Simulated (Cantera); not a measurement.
What does this Cantera script print?

```python
import numpy as np
import cantera as ct

gas_names = """
    NO2 NO N B2O2
""".split()
cond_names = """
    BN(s) B(b) B(L)
""".split()


# ... load() reads the species with a 1 bar reference pressure and builds the phases ...
species = {s.name: s for s in load("nasa_gas.yaml", gas_names) + load("nasa_condensed.yaml", cond_names)}
# Each term lists the table entries of one substance; the one whose range holds T is used.
reactions = {
    'BN + NO2(g) = 2 NO(g) + B':
        [(-1, ['BN(s)']), (-1, ['NO2']), (2, ['NO']), (1, ['B(b)', 'B(L)'])],
    '2 B + NO2(g) = N(g) + B2O2(g)':
        [(-2, ['B(b)', 'B(L)']), (-1, ['NO2']), (1, ['N']), (1, ['B2O2'])],
}


def pick(names, T):
    return next(species[n] for n in names if species[n].thermo.min_temp <= T <= species[n].thermo.max_temp)


results = []
for label, terms in reactions.items():
    print(label)
    print("     T/K   dH/kJ  dS/(J/K)   dG/kJ   log10 K")
    for T in [300, 1125, 1225, 1325, 1425, 1525]:
        used = [(nu, pick(names, T)) for nu, names in terms]
        dH = sum(nu * s.thermo.h(T) for nu, s in used) / 1e6
        dS = sum(nu * s.thermo.s(T) for nu, s in used) / 1e3
        dG = dH - T * dS / 1e3
        logK = -dG * 1e6 / (ct.gas_constant * T * np.log(10))
        results.append((label, T, dH, dS, dG, logK, [s.name for _, s in used]))
        print(f"{T:8g} {dH:8.1f} {dS:8.1f} {dG:8.1f} {logK:8.2f}")
```

Result:

```
BN + NO2(g) = 2 NO(g) + B
     T/K   dH/kJ  dS/(J/K)   dG/kJ   log10 K
     300    399.3    172.5    347.5   -60.51
    1125    400.1    176.5    201.5    -9.36
    1225    399.6    176.1    183.9    -7.84
    1325    399.1    175.7    166.3    -6.56
    1425    398.5    175.3    148.8    -5.45
    1525    398.0    174.9    131.3    -4.50
2 B + NO2(g) = N(g) + B2O2(g)
     T/K   dH/kJ  dS/(J/K)   dG/kJ   log10 K
     300    -17.5    144.2    -60.8    10.58
    1125    -15.9    150.2   -184.9     8.58
    1225    -16.5    149.7   -199.9     8.52
    1325    -17.1    149.2   -214.8     8.47
    1425    -17.9    148.7   -229.7     8.42
    1525    -18.7    148.1   -244.6     8.38
```

Cantera with NASA thermochemical tables; ideal gases at 1 bar, condensed phases pure. Condensed species are held in their standard states even where they would react or evaporate.
